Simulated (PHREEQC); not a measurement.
Predominance of As at 10 °C: total As 4e-06 mol/kgw, Br 0.021, in an inert sodium salt; pH is set by adding NaOH or an inert acid, and the ionic strength runs from 0.073 to 0.20 mol/kgw over the map. No CO2 enters from the air. The second axis is pe, inside the stability field of water, with full redox equilibrium. Solids allowed: Arsenolite, As_native. Others were left out.  Each point names the form that holds most of the As.

Computed with PHREEQC (ion-association model, wateq4f.dat).

Q: Which form predominates at each of these points? (1) pH 13, pe 0 (Eh 0.00 V); (2) pH 6, pe 0 (Eh 0.00 V); (3) pH 3, pe 3 (Eh 0.17 V); (4) pH 10, pe 10 (Eh 0.56 V); (5) pH 1, pe 12 (Eh 0.67 V); (6) pH 4, pe 8 (Eh 0.45 V).

A: (1) AsO4-3; (2) H3AsO3 (aq); (3) H3AsO3 (aq); (4) HAsO4-2; (5) H3AsO4 (aq); (6) H2AsO4-.

Phases and species missing from the database can't appear, and slow reactions may keep a real system off this map. At this temperature some constants are extrapolated from 25 °C, and those without enthalpy data are left unchanged. Bromine and chlorine redox is not in the database.
